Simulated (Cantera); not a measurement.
Thermodynamics of sublimation and decomposition of ceramics, feed TiN + C + H2

Charge: 1 mol TiN, 0.062 mol C, 8.4 mol H2, at 0.00133 bar.

These are equilibrium values from Cantera (NASA tables, ideal gas, pure condensed phases), not measurements of a reactor. Candidate condensed phases: C, C6H6, C7H8, C8H18, Ti, TiC, TiN; 93 gas species. Mutual solubility and eutectic melting of coexisting phases are not modelled. TiN, TiC: taken at fixed stoichiometry. Condensed phases not in the tables: solid solutions among these carbides, nitrides and lower oxides. Rates play no part.

| T (K) | log p H2 | log p H | log p Ti | log p N2 | log p C | log p HCN | log p CN | n TiC(s) | n TiN(s) |
|---|---|---|---|---|---|---|---|---|---|
| 1673 | -2.88 | -5.38 | -10.27 | -5.31 | <-14 | -8.73 | -13.26 | 0.0620 | 0.938 |
| 1873 | -2.88 | -4.63 | -7.63 | -5.31 | -14.41 | -8.79 | -12.30 | 0.0620 | 0.938 |
| 2073 | -2.91 | -4.03 | -5.56 | -5.22 | -12.82 | -8.74 | -11.42 | 0.0620 | 0.920 |
| 2273 | -3.01 | -3.58 | -4.21 | -4.45 | -11.17 | -8.05 | -10.01 | 0.0619 | 0.465 |
| 2473 | -3.21 | -3.25 | -4.00 | -4.27 | -8.86 | -6.83 | -8.14 | 0.0604 | 0 |
| 2673 | -3.52 | -3.05 | -4.06 | -4.36 | -6.66 | -5.76 | -6.43 | 0.0284 | 0 |
| 2873 | -3.96 | -2.96 | -4.10 | -4.42 | -5.79 | -5.93 | -5.97 | 0 | 0 |
| 3073 | -4.44 | -2.93 | -4.13 | -4.44 | -5.50 | -6.59 | -6.03 | 0 | 0 |
log p: log10 of the partial pressure in bar; n: condensed amount in mol.

From 1673 K to 2273 K the condensed part is TiC(s) + TiN(s). From 2473 K to 2673 K the condensed part is TiC(s). From 2873 K to 3073 K nothing is condensed. The main Ti-bearing gas is Ti throughout.
